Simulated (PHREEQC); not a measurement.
Part of a PHREEQC output (ion-association model, wateq4f.dat) (species under 1e-09 mol/kgw left out):

```
Initial solution 1.

-----------------------------Solution composition------------------------------

	Elements           Molality       Moles

	Cd                2.500e-03   2.500e-03
	Cl                1.410e-02   1.410e-02
	K                 9.100e-03   9.100e-03

----------------------------Description of solution----------------------------

                                       pH  =   6.182      Charge balance
                                       pe  =   4.000
                        Activity of water  =   1.000
                 Ionic strength (mol/kgw)  =   1.434e-02
                       Mass of water (kg)  =   1.000e+00
                 Total alkalinity (eq/kg)  =   5.614e-14
                       Temperature (°C)  =  25.00
                  Electrical balance (eq)  =   6.260e-12
 Percent error, 100*(Cat-|An|)/(Cat+|An|)  =   0.00
                               Iterations  =   4
                                  Total H  = 1.110124e+02
                                  Total O  = 5.550622e+01

----------------------------Distribution of species----------------------------

                                               Log       Log       Log    mole V
   Species          Molality    Activity  Molality  Activity     Gamma  cm³/mol

   H+              7.297e-07   6.577e-07    -6.137    -6.182    -0.045      0.00
   OH-             1.722e-08   1.521e-08    -7.764    -7.818    -0.054     (0)
   H2O             5.551e+01   9.996e-01     1.744    -0.000     0.000     18.07
Cd            2.500e-03
   Cd+2            1.393e-03   8.602e-04    -2.856    -3.065    -0.209     (0)
   CdCl+           1.061e-03   9.405e-04    -2.974    -3.027    -0.052     (0)
   CdCl2           4.473e-05   4.488e-05    -4.349    -4.348     0.001     (0)
   CdOHCl          5.884e-07   5.904e-07    -6.230    -6.229     0.001     (0)
   CdCl3-          3.657e-07   3.242e-07    -6.437    -6.489    -0.052     (0)
   CdOH+           1.227e-07   1.087e-07    -6.911    -6.964    -0.052     (0)
   Cd2OH+3         1.356e-09   4.582e-10    -8.868    -9.339    -0.471     (0)
Cl            1.410e-02
   Cl-             1.295e-02   1.145e-02    -1.888    -1.941    -0.053     (0)
   CdCl+           1.061e-03   9.405e-04    -2.974    -3.027    -0.052     (0)
   CdCl2           4.473e-05   4.488e-05    -4.349    -4.348     0.001     (0)
   CdOHCl          5.884e-07   5.904e-07    -6.230    -6.229     0.001     (0)
   CdCl3-          3.657e-07   3.242e-07    -6.437    -6.489    -0.052     (0)
K             9.100e-03
   K+              9.100e-03   8.046e-03    -2.041    -2.094    -0.053     (0)

------------------------------Saturation indices-------------------------------

  Phase               SI** log IAP   log K(298 K,   1 atm)

  Cd(gamma)       -24.66    -11.07   13.59  Cd
  Cd(OH)2          -4.35      9.30   13.65  Cd(OH)2
  Cd(OH)2(a)       -4.43      9.30   13.73  Cd(OH)2
  CdCl2            -6.27     -6.95   -0.68  CdCl2
  CdCl2:2.5H2O     -5.01     -6.95   -1.94  CdCl2:2.5H2O
  CdCl2:H2O        -5.24     -6.95   -1.71  CdCl2:H2O
  CdMetal         -24.56    -11.07   13.49  Cd
  CdOHCl           -2.34      1.18    3.52  CdOHCl
  H2(g)           -20.36    -23.51   -3.15  H2
  H2O(g)           -1.51     -0.00    1.51  H2O
  Monteponite      -4.47      9.30   13.77  CdO
  O2(g)           -42.46    -45.35   -2.89  O2

**For a gas, SI = log10(fugacity). Fugacity = pressure * phi / 1 atm.
  For ideal gases, phi = 1.
```

Task: What share of the Cl does its main species hold, and what mean charge does dissolved Cl carry?

Result: Cl- holds 92 % of the Cl; over all its species the charge per Cl is -0.84.

No solid was allowed to form. Rows of some solids may be left out of the saturation table. The pe isn't typed and stays at its default of 4, so the indices of metals, sulfur and redox gases mean little.
